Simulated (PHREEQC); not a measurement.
PHREEQC input (ion-association model, phreeqc.dat):

```
SOLUTION 1
  temp 20
  units mol/kgw
  pH 7 charge
  S(6) 0.2618
  Mn(2) 0.26
END
```

Output (species under 1e-08 mol/kgw left out):

```
Initial solution 1.

-----------------------------Solution composition------------------------------

	Elements           Molality       Moles

	Mn(2)             2.600e-01   2.600e-01
	S(6)              2.618e-01   2.618e-01

----------------------------Description of solution----------------------------

                                       pH  =   3.096      Charge balance
                                       pe  =   4.000
    Specific Conductance (µS/cm,  20°C)  = 15863
                        Density (g/cm³)  =   1.03428
                               Volume (L)  =   1.00499
                        Activity of water  =   0.993
                 Ionic strength (mol/kgw)  =   5.344e-01
                       Mass of water (kg)  =   1.000e+00
                 Total alkalinity (eq/kg)  =  -3.600e-03
                       Temperature (°C)  =  20.00
                  Electrical balance (eq)  =   8.915e-14
 Percent error, 100*(Cat-|An|)/(Cat+|An|)  =   0.00
                               Iterations  =  19
                                  Total H  = 1.110160e+02
                                  Total O  = 5.655342e+01

----------------------------Distribution of species----------------------------

                                               Log       Log       Log    mole V
   Species          Molality    Activity  Molality  Activity     Gamma  cm³/mol

   H+              1.050e-03   8.015e-04    -2.979    -3.096    -0.117      0.00
   H2O             5.551e+01   9.933e-01     1.744    -0.003     0.000     18.05
Mn(2)         2.600e-01
   Mn+2            1.335e-01   3.302e-02    -0.874    -1.481    -0.607    -16.71
   MnSO4           1.265e-01   1.430e-01    -0.898    -0.845     0.053     24.92
S(6)          2.618e-01
   SO4-2           1.328e-01   2.684e-02    -0.877    -1.571    -0.694     16.32
   MnSO4           1.265e-01   1.430e-01    -0.898    -0.845     0.053     24.92
   HSO4-           2.550e-03   1.880e-03    -2.593    -2.726    -0.133     40.50

------------------------------Saturation indices-------------------------------

  Phase               SI** log IAP   log K(293 K,   1 atm)

  H2(g)           -14.23    -17.32   -3.09  H2
  H2O(g)           -1.64     -0.00    1.63  H2O
  Hausmannite     -33.97     28.31   62.29  Mn3O4
  Manganite       -13.54     11.80   25.34  MnOOH
  O2(g)           -56.53    -59.39   -2.85  O2
  Pyrochroite     -10.49      4.71   15.20  Mn(OH)2
  Pyrolusite      -23.30     18.89   42.19  MnO2:H2O

**For a gas, SI = log10(fugacity). Fugacity = pressure * phi / 1 atm.
  For ideal gases, phi = 1.
```

No solid was allowed to form. Rows of some solids may be left out of the saturation table. The pe isn't typed and stays at its default of 4, so the indices of metals, sulfur and redox gases mean little.
